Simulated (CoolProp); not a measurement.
A single-stage vapour-compression cycle with R1234ze(E): evaporating at 296.15 K (dew point), condensing at 341.15 K (bubble point), superheat 0 K, subcooling 2 K, compressor efficiency 0.85, no pressure losses. Each further row changes one setting.

Computed with CoolProp (reference Helmholtz-energy equation of state, Thol 2016).

```json
[
 {"case": "as stated", "cooling COP": "4.08", "pressure ratio": "3.28", "discharge temperature (K)": "342.4", "refrigerating effect (kJ/kg)": "105", "volumetric capacity (kJ/m³)": "2610"},
 {"case": "evaporating temperature 301.15 K", "cooling COP": "…", "pressure ratio": "…", "discharge temperature (K)": "342.3", "refrigerating effect (kJ/kg)": "108", "volumetric capacity (kJ/m³)": "…"},
 {"case": "condensing temperature 336.15 K", "cooling COP": "4.83", "pressure ratio": "…", "discharge temperature (K)": "337.2", "refrigerating effect (kJ/kg)": "113", "volumetric capacity (kJ/m³)": "2800"},
 {"case": "subcooling 7 K", "cooling COP": "4.38", "pressure ratio": "3.28", "discharge temperature (K)": "342.4", "refrigerating effect (kJ/kg)": "113", "volumetric capacity (kJ/m³)": "2810"},
 {"case": "superheat 10 K", "cooling COP": "4.19", "pressure ratio": "3.28", "discharge temperature (K)": "351.4", "refrigerating effect (kJ/kg)": "…", "volumetric capacity (kJ/m³)": "2710"},
 {"case": "compressor efficiency 0.75", "cooling COP": "3.60", "pressure ratio": "3.28", "discharge temperature (K)": "345.1", "refrigerating effect (kJ/kg)": "105", "volumetric capacity (kJ/m³)": "2610"}
]
```

Task: Some entries are withheld; supply them.

Result: 
- evaporating temperature 301.15 K, cooling COP: 4.81
- evaporating temperature 301.15 K, pressure ratio: 2.82
- evaporating temperature 301.15 K, volumetric capacity (kJ/m³): 3120
- condensing temperature 336.15 K, pressure ratio: 2.92
- superheat 10 K, refrigerating effect (kJ/kg): 115
